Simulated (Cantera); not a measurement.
Source: NASA polynomial tables (part measured, part estimated), evaluated in Cantera. Values are per mole of reaction as written; species without (g) are pure solids or liquids, kept so even where they would boil at 1 bar. VO: taken at fixed stoichiometry.

NO(g) + VO = NO₂(g) + V, with ΔH° = 374.7 kJ and ΔS° = 19.2 J/K at 300 K.

How far is the shortcut ΔG° ≈ ΔH°(300 K) − T·ΔS°(300 K) from the full temperature-dependent value at 825, 1025, 1225, 1425, 1625, 1825, 2025, 2225, 2425, 2625, 2825 K?


```json
[
 {"T (K)": "825", "shortcut (kJ)": "358.8", "full (kJ)": "362.6", "difference (kJ)": "-3.8", "difference in log10 K": "0.24", "condensed phases": "VO(s), V(s)"},
 {"T (K)": "1025", "shortcut (kJ)": "355.0", "full (kJ)": "361.4", "difference (kJ)": "-6.4", "difference in log10 K": "0.33", "condensed phases": "VO(s), V(s)"},
 {"T (K)": "1225", "shortcut (kJ)": "351.2", "full (kJ)": "360.7", "difference (kJ)": "-9.5", "difference in log10 K": "0.41", "condensed phases": "VO(s), V(s)"},
 {"T (K)": "1425", "shortcut (kJ)": "347.3", "full (kJ)": "360.3", "difference (kJ)": "-13.0", "difference in log10 K": "0.48", "condensed phases": "VO(s), V(s)"},
 {"T (K)": "1625", "shortcut (kJ)": "343.5", "full (kJ)": "360.3", "difference (kJ)": "-16.9", "difference in log10 K": "0.54", "condensed phases": "VO(s), V(s)"},
 {"T (K)": "1825", "shortcut (kJ)": "339.6", "full (kJ)": "360.7", "difference (kJ)": "-21.1", "difference in log10 K": "0.60", "condensed phases": "VO(s), V(s)"},
 {"T (K)": "2025", "shortcut (kJ)": "335.8", "full (kJ)": "361.3", "difference (kJ)": "-25.5", "difference in log10 K": "0.66", "condensed phases": "VO(s), V(s)"},
 {"T (K)": "2225", "shortcut (kJ)": "331.9", "full (kJ)": "366.0", "difference (kJ)": "-34.1", "difference in log10 K": "0.80", "condensed phases": "VO(l), V(l)"},
 {"T (K)": "2425", "shortcut (kJ)": "328.1", "full (kJ)": "370.0", "difference (kJ)": "-41.9", "difference in log10 K": "0.90", "condensed phases": "VO(l), V(l)"},
 {"T (K)": "2625", "shortcut (kJ)": "324.3", "full (kJ)": "373.8", "difference (kJ)": "-49.5", "difference in log10 K": "0.99", "condensed phases": "VO(l), V(l)"},
 {"T (K)": "2825", "shortcut (kJ)": "320.4", "full (kJ)": "377.5", "difference (kJ)": "-57.1", "difference in log10 K": "1.06", "condensed phases": "VO(l), V(l)"}
]
```
The shortcut ignores heat capacities and the phase changes listed.
